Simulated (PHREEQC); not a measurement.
**Acid mine or pickling water (model solution)**

A made-up water analysis in mg/L, 20 °C, pH 2.28, pe 8.2: Na 116; K 3; Ca 225; Mg 74.8; Cl 280; S(6) as SO4 1260; N(5) as NO3 25.7; Br 0.342; Cu(2) 0.188; Li 0.272.

Valence states are taken as typed.

Computed with PHREEQC (ion-association model, wateq4f.dat).

Task: Give the saturation index SI = log(IAP/K) of Mirabilite (Na2SO4:10H2O), Chalcanthite (CuSO4:5H2O), Gypsum (CaSO4:2H2O), Epsomite (MgSO4:7H2O), before anything precipitates. Which could form?

Result: Mirabilite -5.80; Chalcanthite -5.70; Gypsum -0.50; Epsomite -3.17. All of them are undersaturated. (pH 2.28.)

A positive SI says that a solid can form, not how fast.
